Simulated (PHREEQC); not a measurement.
Dissolve 0.13 mol/kgw HF, 0.00047 mol/kgw CO2 and 0.00023 mol/kgw CaSO4 at 20 °C. Closed to the air; pH follows from the charge balance.

The numbers come from PHREEQC with the ion-association model, phreeqc.dat.

Problem. Give the saturation index SI = log(IAP/K) of Gypsum (CaSO4:2H2O), Fluorite (CaF2), before anything precipitates. Which could form?

Solution. Gypsum -3.32; Fluorite +2.59. Supersaturated: Fluorite. (pH 1.96.)

A positive SI says that a solid can form, not how fast.
